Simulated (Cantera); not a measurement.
Input (Python, Cantera) and output of one run.

```python
import numpy as np
import cantera as ct

gas_names = """
    O2 SO2
""".split()
cond_names = """
    Fe(a) FeO(s) FeS(c) FeSO4(s) FeS2(s) Fe2O3(s) Fe2S3O12(s) Fe3O4(s)
""".split()


def load(file, names, dense=False):
    # The tables refer to 1 bar. Condensed volumes are neglected.
    table = {s.name: s for s in ct.Species.list_from_file(file)}
    out = []
    for n in names:
        d = dict(table[n].input_data)
        d["thermo"] = dict(d["thermo"], **{"reference-pressure": 1e5})
        if dense:
            d["equation-of-state"] = {"model": "constant-volume", "density": "1e6 g/cm^3"}
        out.append(ct.Species.from_dict(d))
    return out


species = {s.name: s for s in load("nasa_gas.yaml", gas_names) + load("nasa_condensed.yaml", cond_names)}
T = 725
g = {n: (s.thermo.h(T) - T * s.thermo.s(T)) / (ct.gas_constant * T * np.log(10)) for n, s in species.items()}
valid = cond_names  # the entries whose range holds T


def stable(la, lb):
    # potentials (over RT ln 10) of the two non-metals from log10 p(O2) and log10 p(SO2) in bar
    mu = {}
    mu["O"] = (g["O2"] + la) / 2
    mu["S"] = (g["SO2"] + lb - 2 * mu["O"]) / 1
    cost = {}
    for n in valid:
        c = species[n].composition
        cost[n] = (g[n] - sum(c.get(e, 0) * m for e, m in mu.items())) / c["Fe"]
    return min(cost, key=cost.get)


results = []
for lb in [0, -3, -6, -9, -12, -15, -18, -21, -24, -27]:
    row = [stable(la, lb) for la in [-17, -16.2, -15.4, -14.6, -13.8, -13, -12.1, -11.3, -10.5, -9.7, -8.9, -8.1, -7.3, -6.5, -5.7, -4.9, -4, -3.2, -2.4, -1.6, -0.8, 0]]
    results.append(row)
    print(f"{lb:6.1f}  " + " ".join(f"{valid.index(n):x}" for n in row))
print("key: " + ", ".join(f"{i:x} {n}" for i, n in enumerate(valid)))
```

It prints:

```
   0.0  3 3 3 3 3 3 3 3 6 6 6 6 6 6 6 6 6 6 6 6 6 6
  -3.0  5 5 5 5 5 5 5 5 5 5 5 5 5 6 6 6 6 6 6 6 6 6
  -6.0  5 5 5 5 5 5 5 5 5 5 5 5 5 5 5 5 5 5 5 5 5 6
  -9.0  5 5 5 5 5 5 5 5 5 5 5 5 5 5 5 5 5 5 5 5 5 5
 -12.0  5 5 5 5 5 5 5 5 5 5 5 5 5 5 5 5 5 5 5 5 5 5
 -15.0  5 5 5 5 5 5 5 5 5 5 5 5 5 5 5 5 5 5 5 5 5 5
 -18.0  5 5 5 5 5 5 5 5 5 5 5 5 5 5 5 5 5 5 5 5 5 5
 -21.0  5 5 5 5 5 5 5 5 5 5 5 5 5 5 5 5 5 5 5 5 5 5
 -24.0  5 5 5 5 5 5 5 5 5 5 5 5 5 5 5 5 5 5 5 5 5 5
 -27.0  5 5 5 5 5 5 5 5 5 5 5 5 5 5 5 5 5 5 5 5 5 5
key: 0 Fe(a), 1 FeO(s), 2 FeS(c), 3 FeSO4(s), 4 FeS2(s), 5 Fe2O3(s), 6 Fe2S3O12(s), 7 Fe3O4(s)
```

Source: NASA polynomial tables (part measured, part estimated), evaluated in Cantera. FeO, FeS: taken at fixed stoichiometry. Part of the grid cannot be reached: there another gas would pass 10 bar, or a non-metal would condense.
